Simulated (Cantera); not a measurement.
A closed system holds: 1 mol SiC, 0.29 mol Si, a varied amount of H2, equilibrated at 0.0150 bar.

Cantera equilibrium calculation (NASA polynomials, part measured and part estimated; ideal gas, pure solids and liquids). Candidate condensed phases: C, C6H6, C7H8, C8H18, Si, SiC; 87 gas species. Mutual solubility and eutectic melting of coexisting phases are not modelled. Equilibrium is a limit: real reactors are often held back by kinetics, nucleation or transport.

Stable condensed phases, one row left out:

```
T in °C \ n(H2) in mol
         0.17 0.33 0.63  1.2  2.3  4.4  8.5
   2277     A    B    B    B    C    C    D
   2227     A    A    B    B    B    C    C
   2177     A    A    A    B    B    B    B
   2127     A    A    A    A    B    B    B
   2077     A    A    A    A    B    B    B
   1977     A    A    A    A    A    A    B
   1927     A    A    A    A    A    A    A
   1877     A    A    A    A    A    A    A
   1827     A    A    A    A    A    A    A
```

A: Si + SiC; B: SiC; C: C + SiC; D: C.

### Question
Give the row for 2027 °C.

### Answer
0.17: Si + SiC; 0.33: Si + SiC; 0.63: Si + SiC; 1.2: Si + SiC; 2.3: Si + SiC; 4.4: SiC; 8.5: SiC.
